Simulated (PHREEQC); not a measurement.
Predominance of Fe at 25 °C: total Fe 2e-05 mol/kgw, in an inert sodium salt; pH is set by adding NaOH or an inert acid, and the ionic strength runs from 0.0011 to 0.14 mol/kgw over the map. No CO2 enters from the air. The second axis is log10 of total F in mol/kgw; Fe is present as Fe(3), under 0.21 atm of O2. Only these solids could form: Goethite.  Each point names the form that holds most of the Fe.

Equilibrium calculation in PHREEQC: ion-association model, wateq4f.dat.

```
log total F | pH from 1 to 13 in steps of 1
  -2.6 | 3451111111111
 -2.93 | 3411111111111
 -3.27 | 3311111111111
  -3.6 | 3111111111111
 -3.93 | 2111111111111
 -4.27 | 2111111111111
  -4.6 | 2111111111111
 -4.93 | 2111111111111
 -5.27 | 2111111111111
  -5.6 | 2111111111111
 -5.93 | 2111111111111
 -6.27 | 2111111111111
  -6.6 | 2111111111111
```

Key: 1 = Goethite (solid), 2 = Fe+3, 3 = FeF+2, 4 = FeF2+, 5 = FeF3 (aq).

Phases and species missing from the database can't appear, and slow reactions may keep a real system off this map. Fluoro complexes past AlF4- and FeF3 are missing from the database.
